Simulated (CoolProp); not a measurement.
The fluid at 388.46 K and 0.265 MPa flows at 0.15 m/s in a round tube of 4.6 mm bore and 0.25 µm roughness, fully developed (64/Re and Nu = 3.66 if laminar; Colebrook and Gnielinski if turbulent). The same conditions are run with several fluids, on thermodynamics alone (safety and materials aside).

Values from CoolProp's reference Helmholtz-energy equation of state of each fluid (o-xylene: Zhou 2012; n-decane: Lemmon 2006; n-dodecane: Lemmon 2004).

```json
[
 {"fluid": "o-xylene", "Reynolds number": "1800", "Darcy friction factor": "0.0356", "pressure drop (Pa/m)": "69.4", "heat-transfer coefficient (W/(m² K))": "(withheld)", "mass flow (kg/h)": "(withheld)"},
 {"fluid": "n-decane", "Reynolds number": "1420", "Darcy friction factor": "0.0451", "pressure drop (Pa/m)": "72.3", "heat-transfer coefficient (W/(m² K))": "(withheld)", "mass flow (kg/h)": "5.88"},
 {"fluid": "n-dodecane", "Reynolds number": "1060", "Darcy friction factor": "0.0601", "pressure drop (Pa/m)": "99.7", "heat-transfer coefficient (W/(m² K))": "91.8", "mass flow (kg/h)": "6.09"}
]
```

Problem. Some entries are withheld; supply them.

Solution. 
- o-xylene, heat-transfer coefficient (W/(m² K)): 85.8
- o-xylene, mass flow (kg/h): 7.15
- n-decane, heat-transfer coefficient (W/(m² K)): 85.6

Transport values come from each fluid's own correlations.
